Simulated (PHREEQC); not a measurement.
Make-up at 80 °C: 30 mmol/kgw CuSO4, 0.044 mmol/kgw HNO3 and 0.11 mmol/kgw FeCl3. Closed to the air; pH follows from the charge balance.

All values are PHREEQC results (ion-association model, wateq4f.dat), not measurements.

Give the saturation index SI = log(IAP/K) of Hematite (Fe2O3), Chalcanthite (CuSO4:5H2O), Cu2(OH)3NO3 (Cu2(OH)3NO3), Cu(OH)2 (Cu(OH)2), Goethite (FeOOH), before anything precipitates. Which could form?

Hematite +14.86; Chalcanthite -1.87; Cu2(OH)3NO3 -3.89; Cu(OH)2 -0.95; Goethite +6.32. Supersaturated: Hematite, Goethite. (pH 4.05.)

Constants without temperature data keep their 25 °C values here.

A positive SI says that a solid can form, not how fast.
